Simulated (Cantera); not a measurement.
A freely propagating, adiabatic, planar premixed flame of C2H6 : O2 : N2 = 1 : 2.92 : 9.04 (molar parts), unburnt at 400 K and 9.87 atm; mixture-averaged transport, grid criteria slope 0.08 and curve 0.16, no radiation.

Model: GRI-Mech 3.0 (53 species, 325 reactions), integrated in Cantera. Burning velocities carry a grid error of a few per cent, more on coarse grids.

Problem. What does this change do: inlet temperature 400 to 525 K?

Solution. 
| quantity | before | after |
|---|---|---|
| laminar burning velocity | 51.3 cm/s | 83.1 cm/s |
| thermal thickness | 0.0426 mm | 0.0374 mm |
| peak x(CH2) | 8.72e-5 | 0.000109 |
| peak x(CH3) | 0.00244 | 0.00295 |
| peak x(CH4) | 0.00474 | 0.00500 |
